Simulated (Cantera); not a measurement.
Charge: 1 mol n-butane, 0.26 mol CO2, 2.8 mol N2, at 2423.15 K and 18.0 Pa.

Equilibrium computed with Cantera from the NASA thermochemical tables; the gas is ideal and each condensed phase is pure. Candidate condensed phases: C, C6H6, C7H8, C8H18, H2O; 136 gas species. The numbers say what is thermodynamically allowed, not how fast it happens.

Base state: H 0.535, N2 0.238, H2 0.164, CO 0.0456, HCN 0.0115, CN 0.00194, C2H2 (acetylene) 0.00127, HNC 0.00123 (mole fractions); condensed: C(graphite).

Task: What changes in the equilibrium state with this change: N2 from 2.8 to 21 mol?

Result: 
```
species             before     after
----------------  --------  --------
N2                   0.238     0.685
H                    0.535     0.248
H2                   0.164    0.0352
CO                  0.0456    0.0171
HCN                 0.0115   0.00902
C2H2 (acetylene)   0.00127  0.000273
C2N2               1.15e-5   3.30e-5
C2H               0.000251  0.000117
C(graphite), mol      3.51      3.22
```

Task: What changes in the equilibrium state with this change: n-butane replaced by C?

Result: 
```csv
species,before,after
N2,0.238,0.839
CO,0.0456,0.156
CN,0.00194,0.00364
H,0.535,0
H2,0.164,0
HCN,0.0115,0
C2H2 (acetylene),0.00127,0
HNC,0.00123,0
C2H,0.000251,0
C2N2,1.15e-5,4.05e-5
"C(graphite), mol",3.51,0.718
```
